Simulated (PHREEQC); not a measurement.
PHREEQC input (Pitzer model, pitzer.dat):

```
SOLUTION 1
  temp 85
  units mol/kgw
  pH 7 charge
  Cl 3
  Na 1.94
  S(6) 0.17
END
```

Output:

```
Initial solution 1.

-----------------------------Solution composition------------------------------

	Elements           Molality       Moles

	Cl                3.000e+00   3.000e+00
	Na                1.940e+00   1.940e+00
	S(6)              1.700e-01   1.700e-01

----------------------------Description of solution----------------------------

                                       pH  =  -0.370      Charge balance
                                       pe  =   4.000
    Specific Conductance (µS/cm,  85°C)  = 838334
                        Density (g/cm³)  =   1.06140
                               Volume (L)  =   1.10110
                        Activity of water  =   0.874
                 Ionic strength (mol/kgw)  =   3.187e+00
                       Mass of water (kg)  =   1.000e+00
                 Total alkalinity (eq/kg)  =  -1.400e+00
                       Temperature (°C)  =  85.00
                  Electrical balance (eq)  =   6.690e-12
 Percent error, 100*(Cat-|An|)/(Cat+|An|)  =   0.00
                               Iterations  =  22
                         Gamma iterations  =   5
                      Osmotic coefficient  =   1.17748
                         Density of water  =   0.96861
                                  Total H  = 1.124124e+02
                                  Total O  = 5.618622e+01

----------------------------Distribution of species----------------------------

                                                    MacInnes  MacInnes
                                MacInnes       Log       Log       Log    mole V
   Species          Molality    Activity  Molality  Activity     Gamma  cm³/mol

   H+              1.238e+00   2.342e+00     0.093     0.370     0.277      0.00
   OH-             4.567e-13   1.195e-13   -12.340   -12.923    -0.582      1.54
   H2O             5.551e+01   8.740e-01     1.744    -0.058     0.000     18.60
Cl            3.000e+00
   Cl-             3.000e+00   1.714e+00     0.477     0.234    -0.243     19.53
Na            1.940e+00
   Na+             1.940e+00   2.173e+00     0.288     0.337     0.049      1.48
S(6)          1.700e-01
   HSO4-           1.616e-01   9.174e-02    -0.792    -1.037    -0.246     43.57
   SO4-2           8.403e-03   6.708e-05    -2.076    -4.173    -2.098     22.37

------------------------------Saturation indices-------------------------------

  Phase               SI** log IAP   log K(358 K,   1 atm)

  H2O(g)           -0.31     -0.06    0.25  H2O
  Halite           -1.03      0.57    1.61  NaCl
  Mirabilite       -4.34     -4.08    0.25  Na2SO4:10H2O
  Thenardite       -2.88     -3.50   -0.62  Na2SO4

**For a gas, SI = log10(fugacity). Fugacity = pressure * phi / 1 atm.
  For ideal gases, phi = 1.
```

Precipitation was switched off in this run. In brines, pH and single-ion activities rest on the MacInnes convention. At this temperature some constants are extrapolated from 25 °C, and those without enthalpy data are left unchanged. Rows of some solids may be left out of the saturation table. The pe isn't typed and stays at its default of 4, so the indices of metals, sulfur and redox gases mean little. Solids whose constants lack an enthalpy keep their 25 °C log K in the table.
